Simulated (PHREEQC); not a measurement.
Part of a PHREEQC output (ion-association model, wateq4f.dat) (species under 1e-09 mol/kgw left out):

```
Initial solution 1.

-----------------------------Solution composition------------------------------

	Elements           Molality       Moles

	Cl                8.236e-04   8.236e-04
	K                 8.200e-04   8.200e-04
	Ni                8.000e-03   8.000e-03
	S(6)              8.000e-03   8.000e-03

----------------------------Description of solution----------------------------

                                       pH  =   5.597      Charge balance
                                       pe  =   4.000
                        Activity of water  =   1.000
                 Ionic strength (mol/kgw)  =   2.449e-02
                       Mass of water (kg)  =   1.000e+00
                 Total alkalinity (eq/kg)  =  -3.600e-06
                       Temperature (°C)  =  25.00
                  Electrical balance (eq)  =   1.322e-11
 Percent error, 100*(Cat-|An|)/(Cat+|An|)  =   0.00
                               Iterations  =   5
                                  Total H  = 1.110124e+02
                                  Total O  = 5.553822e+01

----------------------------Distribution of species----------------------------

                                               Log       Log       Log    mole V
   Species          Molality    Activity  Molality  Activity     Gamma  cm³/mol

   H+              2.871e-06   2.532e-06    -5.542    -5.597    -0.055      0.00
   OH-             4.619e-09   3.952e-09    -8.335    -8.403    -0.068     (0)
   H2O             5.551e+01   9.997e-01     1.744    -0.000     0.000     18.07
Cl            8.236e-04
   Cl-             8.169e-04   6.997e-04    -3.088    -3.155    -0.067     (0)
   NiCl+           6.633e-06   5.707e-06    -5.178    -5.244    -0.065     (0)
   NiCl2           1.442e-08   1.450e-08    -7.841    -7.839     0.002     (0)
K             8.200e-04
   K+              8.017e-04   6.866e-04    -3.096    -3.163    -0.067     (0)
   KSO4-           1.831e-05   1.585e-05    -4.737    -4.800    -0.062     (0)
Ni            8.000e-03
   Ni+2            5.924e-03   3.247e-03    -2.227    -2.488    -0.261     (0)
   NiSO4           2.069e-03   2.080e-03    -2.684    -2.682     0.002     (0)
   NiCl+           6.633e-06   5.707e-06    -5.178    -5.244    -0.065     (0)
   Ni(SO4)2-2      6.697e-07   3.671e-07    -6.174    -6.435    -0.261     (0)
   NiOH+           2.057e-07   1.770e-07    -6.687    -6.752    -0.065     (0)
   NiCl2           1.442e-08   1.450e-08    -7.841    -7.839     0.002     (0)
S(6)          8.000e-03
   SO4-2           5.911e-03   3.286e-03    -2.228    -2.483    -0.255     (0)
   NiSO4           2.069e-03   2.080e-03    -2.684    -2.682     0.002     (0)
   KSO4-           1.831e-05   1.585e-05    -4.737    -4.800    -0.062     (0)
   HSO4-           9.392e-07   8.090e-07    -6.027    -6.092    -0.065     (0)
   Ni(SO4)2-2      6.697e-07   3.671e-07    -6.174    -6.435    -0.261     (0)

------------------------------Saturation indices-------------------------------

  Phase               SI** log IAP   log K(298 K,   1 atm)

  Bunsenite        -3.75      8.70   12.45  NiO
  H2(g)           -19.19    -22.34   -3.15  H2
  H2O(g)           -1.51     -0.00    1.51  H2O
  Morenosite       -2.61     -4.97   -2.36  NiSO4:7H2O
  Ni(OH)2          -2.10      8.70   10.80  Ni(OH)2
  Ni4(OH)6SO4     -10.86     21.14   32.00  Ni4(OH)6SO4
  O2(g)           -44.80    -47.69   -2.89  O2
  Retgersite       -2.93     -4.97   -2.04  NiSO4:6H2O

**For a gas, SI = log10(fugacity). Fugacity = pressure * phi / 1 atm.
  For ideal gases, phi = 1.
```

Task: What share of the S does its main species hold, and what mean charge does dissolved S carry?

Result: SO4-2 holds 74 % of the S; over all its species the charge per S is -1.48.

No solid was allowed to form. Complexes and solids missing from the database can't appear. Rows of some solids may be left out of the saturation table. The pe isn't typed and stays at its default of 4, so the indices of metals, sulfur and redox gases mean little.
